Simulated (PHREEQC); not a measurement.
PHREEQC input (ion-association model, phreeqc.dat):

```
SOLUTION 1
  temp 20
  pressure 300
  units mol/kgw
  pH 7 charge
  F 0.089186
  N(-3) 0.032
  Si 3.1e-05
  S(6) 0.14
END
```

Output:

```
Initial solution 1.

-----------------------------Solution composition------------------------------

	Elements           Molality       Moles

	F                 8.919e-02   8.919e-02
	N(-3)             3.200e-02   3.200e-02
	S(6)              1.400e-01   1.400e-01
	Si                3.100e-05   3.100e-05

----------------------------Description of solution----------------------------

                                       pH  =   0.929      Charge balance
                                       pe  =   4.000
    Specific Conductance (µS/cm,  20°C)  = 44610
                        Density (g/cm³)  =   1.02138
                               Volume (L)  =   0.99480
                        Activity of water  =   0.993
                 Ionic strength (mol/kgw)  =   2.109e-01
                       Mass of water (kg)  =   1.000e+00
                 Total alkalinity (eq/kg)  =  -3.372e-01
                       Temperature (°C)  =  20.00
                           Pressure (atm)  = 300.00
                  Electrical balance (eq)  =   2.591e-17
 Percent error, 100*(Cat-|An|)/(Cat+|An|)  =   0.00
                               Iterations  =  18
                                  Total H  = 1.114775e+02
                                  Total O  = 5.606622e+01

----------------------------Distribution of species----------------------------

                                               Log       Log       Log    mole V
   Species          Molality    Activity  Molality  Activity     Gamma  cm³/mol

   H+              1.473e-01   1.178e-01    -0.832    -0.929    -0.097      0.00
   OH-             1.047e-13   7.414e-14   -12.980   -13.130    -0.150     -2.31
   H2O             5.551e+01   9.931e-01     1.744    -0.003     0.000     17.81
F             8.919e-02
   HF              8.752e-02   9.187e-02    -1.058    -1.037     0.021     12.86
   F-              9.452e-04   6.691e-04    -3.024    -3.174    -0.150     -0.22
   HF2-            2.677e-04   2.006e-04    -3.572    -3.698    -0.125     22.31
   SiF6-2          3.100e-05   9.302e-06    -4.509    -5.031    -0.523     42.78
H(0)          1.381e-13
   H2              6.904e-14   7.248e-14   -13.161   -13.140     0.021     28.48
N(-3)         3.200e-02
   NH4+            2.874e-02   1.959e-02    -1.541    -1.708    -0.166     18.60
   NH4SO4-         3.259e-03   2.442e-03    -2.487    -2.612    -0.125     37.01
   NH3             5.845e-11   6.136e-11   -10.233   -10.212     0.021     24.70
O(0)          0.000e+00
   O2              0.000e+00   0.000e+00   -68.044   -68.023     0.021     29.64
S(6)          1.400e-01
   HSO4-           1.020e-01   7.639e-02    -0.992    -1.117    -0.125     39.71
   SO4-2           3.478e-02   1.024e-02    -1.459    -1.990    -0.531     13.87
   NH4SO4-         3.259e-03   2.442e-03    -2.487    -2.612    -0.125     37.01
Si            3.100e-05
   SiF6-2          3.100e-05   9.302e-06    -4.509    -5.031    -0.523     42.78
   H4SiO4          4.487e-13   4.711e-13   -12.348   -12.327     0.021     52.96
   H3SiO4-         9.228e-22   6.640e-22   -21.035   -21.178    -0.143     28.98
   H2SiO4-2        1.259e-33   3.932e-34   -32.900   -33.405    -0.505     (0)

------------------------------Saturation indices-------------------------------

  Phase               SI** log IAP   log K(293 K, 300 atm)

  Chalcedony       -8.74    -12.32   -3.58  SiO2
  H2(g)            -9.90    -13.14   -3.24  H2
  H2O(g)           -1.54     -0.00    1.54  H2O
  NH3(g)          -11.98    -10.21    1.77  NH3
  O2(g)           -65.01    -68.02   -3.01  O2
  Quartz           -8.29    -12.32   -4.03  SiO2
  SiO2(a)          -9.47    -12.32   -2.85  SiO2

**For a gas, SI = log10(fugacity). Fugacity = pressure * phi / 1 atm.
  For ideal gases, phi = 1.
```

Precipitation was switched off in this run. Under pressure, the constants of complexes without a molar volume in the database are unreliable. SiF6-2 is the database's only silicon fluoride. Rows of some solids may be left out of the saturation table. The pe isn't typed and stays at its default of 4, so the indices of metals, sulfur and redox gases mean little. Solids without a molar volume get a wrong pressure term in the table.
